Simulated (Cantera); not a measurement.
What does this Cantera script print?

```python
import numpy as np
import cantera as ct

gas_names = """
    C CCL CCL2 CCL3 CCL4 CH CHCL CHCL3 CH2 CH2CL2 CH3 CH3CL CH4 C2 C2CL2 C2CL4 C2CL6 C2H C2HCL
    C2H2,acetylene C2H2,vinylidene C2H3,vinyl C2H4 C2H5 C2H6 C3 C3H3,propargyl C3H4,allene C3H4,propyne
    C3H4,cyclo- C3H5,allyl C3H6,propylene C3H6,cyclo- C3H7,n-propyl C3H7,i-propyl C3H8 C4 C4H2
    C4H4,1,3-cyclo- C4H6,butadiene C4H6,2-butyne C4H6,cyclo- C4H8,1-butene C4H8,cis2-buten
    C4H8,tr2-butene C4H8,isobutene C4H8,cyclo- C4H9,n-butyl C4H9,i-butyl C4H9,s-butyl C4H9,t-butyl
    C4H10,isobutane C4H10,n-butane C5 C5H6,1,3cyclo- C5H8,cyclo- C5H10,1-pentene C5H10,cyclo-
    C5H11,pentyl C5H11,t-pentyl C5H12,n-pentane C5H12,i-pentane CH3C(CH3)2CH3 C6H2 C6H5,phenyl C6H6
    C6H10,cyclo- C6H12,1-hexene C6H12,cyclo- C6H13,n-hexyl C7H7,benzyl C7H8 C7H14,1-heptene
    C7H15,n-heptyl C7H16,n-heptane C8H8,styrene C8H10,ethylbenz C8H16,1-octene C8H17,n-octyl
    C8H18,isooctane C8H18,n-octane C9H19,n-nonyl C10H8,naphthale C10H21,n-decyl C12H9,o-bipheny
    C12H10,bipheny CL CL2 H HCL H2
""".split()
cond_names = """
    C(gr) C6H6(L) C7H8(L) C8H18(L),n-octa
""".split()


def load(file, names, dense=False):
    # The tables refer to 1 bar. Condensed volumes are neglected.
    table = {s.name: s for s in ct.Species.list_from_file(file)}
    out = []
    for n in names:
        d = dict(table[n].input_data)
        d["thermo"] = dict(d["thermo"], **{"reference-pressure": 1e5})
        if dense:
            d["equation-of-state"] = {"model": "constant-volume", "density": "1e6 g/cm^3"}
        out.append(ct.Species.from_dict(d))
    return out


gas = ct.Solution(thermo="ideal-gas", species=load("nasa_gas.yaml", gas_names))
cond = {s.name: ct.Solution(thermo="fixed-stoichiometry", species=[s], name=s.name)
        for s in load("nasa_condensed.yaml", cond_names, dense=True)}
atoms = {
    'CH3Cl': {'C': 1, 'H': 3, 'CL': 1},
    'HCl': {'H': 1, 'CL': 1},
    'H2': {'H': 2},
}
top_T = {'C(gr)': 4500}  # K; cautious upper limits of use, not melting points


def equilibrate(T, P, feed):
    n = {}
    for name, mol in feed.items():
        for a, k in atoms[name].items():
            n[a] = n.get(a, 0.0) + k * mol
    gas.TPX = T, P, n
    mass = sum(n.values()) * gas.mean_molecular_weight
    gas.equilibrate("TP")
    valid = [c for c in cond.values() if c.min_temp <= T <= top_T.get(c.name, c.max_temp)]
    mix = ct.Mixture([(gas, mass / gas.mean_molecular_weight)] + [(c, 0.0) for c in valid])
    mix.T, mix.P = T, P
    mix.equilibrate("TP", solver="vcs", rtol=1e-11, max_steps=5000)
    return mix


results = []
feed = {'CH3Cl': 1, 'HCl': 0.13, 'H2': 0.085}  # mol
P = 10000  # Pa
for T in [2075, 2150, 2225, 2300, 2375, 2450, 2525, 2600]:
    mix = equilibrate(T, P, feed)
    results.append((T, P, feed, dict(zip(mix.species_names, mix.species_moles))))

top = {s: max(r[3][s] / sum(r[3][g] for g in gas_names) for r in results) for s in gas_names}
cols = sorted((s for s in top if top[s] > 0.001), key=lambda s: -top[s])[:6]
seen = [c for c in cond_names if any(r[3].get(c, 0) > 1e-12 for r in results)]
print("log10 of partial pressures in bar; condensed amounts in mol")
print(f"{'T/K':>10s}" + "".join(f"{s[:9]:>10s}" for s in cols + seen))
for T, P, feed, n in results:
    ng = sum(n[g] for g in gas_names)
    print(f"{T:10.4g}" + "".join(f"{np.log10(max(n[s] / ng * P / 1e5, 1e-99)):10.3f}" for s in cols)
          + "".join(f"{n.get(c, 0):10.4g}" for c in seen))
```

It prints:

```
log10 of partial pressures in bar; condensed amounts in mol
       T/K       HCL        H2         H        CL C2H2,acet     C(gr)
      2075    -1.298    -1.313    -3.231    -3.348    -4.220    0.9973
      2150    -1.302    -1.315    -3.033    -3.155    -4.028    0.9958
      2225    -1.307    -1.318    -2.848    -2.976    -3.851    0.9936
      2300    -1.314    -1.322    -2.675    -2.810    -3.687    0.9906
      2375    -1.324    -1.328    -2.515    -2.656    -3.535    0.9865
      2450    -1.337    -1.336    -2.365    -2.514    -3.395     0.981
      2525    -1.354    -1.346    -2.225    -2.384    -3.267    0.9738
      2600    -1.375    -1.360    -2.096    -2.266    -3.150    0.9647
```

Cantera equilibrium calculation (NASA polynomials, part measured and part estimated; ideal gas, pure solids and liquids).
